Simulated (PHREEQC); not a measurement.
PHREEQC input (ion-association model, wateq4f.dat):

```
SOLUTION_MASTER_SPECIES
  Tma  Tma+  0  Tma  74.145  # tetramethylammonium, taken as a free cation
SOLUTION_SPECIES
  Tma+ = Tma+
    -log_k 0
    -gamma 4.0 0
SOLUTION 1
  temp 25
  units mol/kgw
  pH 7 charge
  F 0.101
  Tma 0.007
  Si 6.9e-07
END
```

Output (species under 1e-12 mol/kgw left out):

```
Initial solution 1.

-----------------------------Solution composition------------------------------

	Elements           Molality       Moles

	F                 1.010e-01   1.010e-01
	Si                6.900e-07   6.900e-07
	Tma               7.000e-03   7.000e-03

----------------------------Description of solution----------------------------

                                       pH  =   2.312      Charge balance
                                       pe  =   4.000
                        Activity of water  =   0.998
                 Ionic strength (mol/kgw)  =   1.238e-02
                       Mass of water (kg)  =   1.000e+00
                 Total alkalinity (eq/kg)  =  -9.400e-02
                       Temperature (°C)  =  25.00
                  Electrical balance (eq)  =  -1.752e-16
 Percent error, 100*(Cat-|An|)/(Cat+|An|)  =  -0.00
                               Iterations  =  17
                                  Total H  = 1.111064e+02
                                  Total O  = 5.550622e+01

----------------------------Distribution of species----------------------------

                                               Log       Log       Log    mole V
   Species          Molality    Activity  Molality  Activity     Gamma  cm³/mol

   H+              5.382e-03   4.878e-03    -2.269    -2.312    -0.043      0.00
   OH-             2.301e-12   2.049e-12   -11.638   -11.688    -0.050     (0)
   H2O             5.551e+01   9.983e-01     1.744    -0.001     0.000     18.07
F             1.010e-01
   HF              6.445e-02   6.463e-02    -1.191    -1.190     0.001     (0)
   H2F2            1.085e-02   1.089e-02    -1.964    -1.963     0.001     (0)
   F-              9.920e-03   8.835e-03    -2.003    -2.054    -0.050     (0)
   HF2-            2.460e-03   2.191e-03    -2.609    -2.659    -0.050     (0)
   SiF6-2          6.900e-07   4.435e-07    -6.161    -6.353    -0.192     (0)
Si            6.900e-07
   SiF6-2          6.900e-07   4.435e-07    -6.161    -6.353    -0.192     (0)
Tma           7.000e-03
   Tma+            7.000e-03   6.246e-03    -2.155    -2.204    -0.050     (0)

------------------------------Saturation indices-------------------------------

  Phase               SI** log IAP   log K(298 K,   1 atm)

  Chalcedony      -11.41    -14.96   -3.55  SiO2
  Cristobalite    -11.38    -14.96   -3.59  SiO2
  H2(g)           -12.62    -15.77   -3.15  H2
  H2O(g)           -1.51     -0.00    1.51  H2O
  O2(g)           -57.94    -60.83   -2.89  O2
  Quartz          -10.98    -14.96   -3.98  SiO2
  Silicagel       -11.95    -14.96   -3.02  SiO2
  SiO2(a)         -12.25    -14.96   -2.71  SiO2

**For a gas, SI = log10(fugacity). Fugacity = pressure * phi / 1 atm.
  For ideal gases, phi = 1.
```

This is a speciation only: nothing precipitates in the calculation. (CH3)4N+ isn't in the database: it is added as a free cation with an ion size of 4 Å. wateq4f.dat counts part of the HF as a dimer, H2F2, which phreeqc.dat doesn't know; its constant is uncertain. SiF6-2 is the database's only silicon fluoride. Rows of some solids may be left out of the saturation table. The pe isn't typed and stays at its default of 4, so the indices of metals, sulfur and redox gases mean little.
